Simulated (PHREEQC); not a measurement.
Consider water at 25 °C with 0.082 mol HCl, 0.0053 mol Li2SO4 and 0.13 mol Fe2(SO4)3 per kg of water. Closed to the air; pH follows from the charge balance.

All values are PHREEQC results (ion-association model, wateq4f.dat), not measurements.

### Question
Give the saturation index SI = log(IAP/K) of Hematite (Fe2O3), Fe(OH)3(a) (Fe(OH)3), Goethite (FeOOH), before anything precipitates. Which could form?

### Answer
Hematite +8.12; Fe(OH)3(a) -2.84; Goethite +3.05. Supersaturated: Hematite, Goethite. (pH 1.72.)
